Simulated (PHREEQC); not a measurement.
Dissolve 1.3 mol/kgw NaCl and 0.00043 mol/kgw H4SiO4 at 25 °C and 500 atm. Closed to the air; pH follows from the charge balance.

Equilibrium calculation in PHREEQC: Pitzer model, pitzer.dat.

Q: Give the saturation index SI = log(IAP/K) of Halite (NaCl), SiO2(a) (SiO2), before anything precipitates. Which could form?

A: Halite -1.77; SiO2(a) -0.68. All of them are undersaturated. (pH 6.24.)

In brines, pH and single-ion activities rest on the MacInnes convention. Under pressure, the constants of complexes without a molar volume in the database are unreliable.

A positive SI says that a solid can form, not how fast.
